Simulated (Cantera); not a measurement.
What does this Cantera script print?

```python
import numpy as np
import cantera as ct

gas_names = """
    C CH CH2 CH3 CH4 CN C2 C2H C2H2,acetylene C2H2,vinylidene C2H3,vinyl CH3CN C2H4 C2H5 C2H6 CCN CNC
    C2N2 C3 C3H3,propargyl C3H4,allene C3H4,propyne C3H4,cyclo- C3H5,allyl C3H6,propylene C3H6,cyclo-
    C3H7,n-propyl C3H7,i-propyl C3H8 C4 C4H2 C4H4,1,3-cyclo- C4H6,butadiene C4H6,2-butyne C4H6,cyclo-
    C4H8,1-butene C4H8,cis2-buten C4H8,tr2-butene C4H8,isobutene C4H8,cyclo- C4H9,n-butyl C4H9,i-butyl
    C4H9,s-butyl C4H9,t-butyl C4H10,isobutane C4H10,n-butane C4N2 C5 C5H6,1,3cyclo- C5H8,cyclo-
    C5H10,1-pentene C5H10,cyclo- C5H11,pentyl C5H11,t-pentyl C5H12,n-pentane C5H12,i-pentane
    CH3C(CH3)2CH3 C6H2 C6H5,phenyl C6H6 C6H10,cyclo- C6H12,1-hexene C6H12,cyclo- C6H13,n-hexyl
    C7H7,benzyl C7H8 C7H14,1-heptene C7H15,n-heptyl C7H16,n-heptane C8H8,styrene C8H10,ethylbenz
    C8H16,1-octene C8H17,n-octyl C8H18,isooctane C8H18,n-octane C9H19,n-nonyl C10H8,naphthale
    C10H21,n-decyl C12H9,o-bipheny C12H10,bipheny H HCN HCCN HNC H2 N NH NH2 NH3 N2 N2H2 N2H4 Ti
""".split()
cond_names = """
    C(gr) C6H6(L) C7H8(L) C8H18(L),n-octa Ti(a) Ti(b) Ti(L) TiC(s) TiC(L) TiN(s) TiN(L)
""".split()


def load(file, names, dense=False):
    # The tables refer to 1 bar. Condensed volumes are neglected.
    table = {s.name: s for s in ct.Species.list_from_file(file)}
    out = []
    for n in names:
        d = dict(table[n].input_data)
        d["thermo"] = dict(d["thermo"], **{"reference-pressure": 1e5})
        if dense:
            d["equation-of-state"] = {"model": "constant-volume", "density": "1e6 g/cm^3"}
        out.append(ct.Species.from_dict(d))
    return out


gas = ct.Solution(thermo="ideal-gas", species=load("nasa_gas.yaml", gas_names))
cond = {s.name: ct.Solution(thermo="fixed-stoichiometry", species=[s], name=s.name)
        for s in load("nasa_condensed.yaml", cond_names, dense=True)}
atoms = {
    'Ti(NMe2)4': {'Ti': 1, 'C': 8, 'H': 24, 'N': 4},
    'CH4': {'C': 1, 'H': 4},
    'N2': {'N': 2},
}
top_T = {'C(gr)': 4500}  # K; cautious upper limits of use, not melting points


def equilibrate(T, P, feed):
    n = {}
    for name, mol in feed.items():
        for a, k in atoms[name].items():
            n[a] = n.get(a, 0.0) + k * mol
    gas.TPX = T, P, n
    mass = sum(n.values()) * gas.mean_molecular_weight
    gas.equilibrate("TP")
    valid = [c for c in cond.values() if c.min_temp <= T <= top_T.get(c.name, c.max_temp)]
    mix = ct.Mixture([(gas, mass / gas.mean_molecular_weight)] + [(c, 0.0) for c in valid])
    mix.T, mix.P = T, P
    mix.equilibrate("TP", solver="vcs", rtol=1e-11, max_steps=5000)
    return mix


results = []
feed = {'Ti(NMe2)4': 1, 'CH4': 1.3, 'N2': 15}  # mol
P = 133.322  # Pa
for T in [1123, 1173, 1223, 1273, 1323, 1373, 1423, 1473, 1523]:
    mix = equilibrate(T, P, feed)
    results.append((T, P, feed, dict(zip(mix.species_names, mix.species_moles))))

top = {s: max(r[3][s] / sum(r[3][g] for g in gas_names) for r in results) for s in gas_names}
cols = sorted((s for s in top if top[s] > 1e-05), key=lambda s: -top[s])[:5]
seen = [c for c in cond_names if any(r[3].get(c, 0) > 1e-12 for r in results)]
print("log10 of partial pressures in bar; condensed amounts in mol")
print(f"{'T/K':>10s}" + "".join(f"{s[:9]:>10s}" for s in cols + seen))
for T, P, feed, n in results:
    ng = sum(n[g] for g in gas_names)
    print(f"{T:10.4g}" + "".join(f"{np.log10(max(n[s] / ng * P / 1e5, 1e-99)):10.3f}" for s in cols)
          + "".join(f"{n.get(c, 0):10.4g}" for c in seen))
```

Output:

```
log10 of partial pressures in bar; condensed amounts in mol
       T/K        N2        H2       HCN         H       HNC     C(gr)    TiC(s)    TiN(s)
      1123    -3.150    -3.204    -7.701    -8.972   -10.184     9.299         0         1
      1173    -3.150    -3.204    -7.438    -8.530    -9.800     9.299         0         1
      1223    -3.150    -3.204    -7.196    -8.124    -9.448     9.298         0         1
      1273    -3.150    -3.204    -6.974    -7.749    -9.124     9.297         0         1
      1323    -3.150    -3.204    -6.769    -7.402    -8.824     9.296         0         1
      1373    -3.144    -3.211    -6.579    -7.083    -8.547     8.294         1         0
      1423    -3.144    -3.211    -6.402    -6.783    -8.289      8.29         1         0
      1473    -3.145    -3.211    -6.238    -6.503    -8.049     8.286         1         0
      1523    -3.145    -3.211    -6.084    -6.242    -7.825      8.28         1         0
```

These are equilibrium values from Cantera (NASA tables, ideal gas, pure condensed phases), not measurements of a reactor. The feed counts by its element totals alone. TiN, TiC: taken at fixed stoichiometry. Condensed phases not in the tables: solid solutions among these carbides, nitrides and lower oxides.
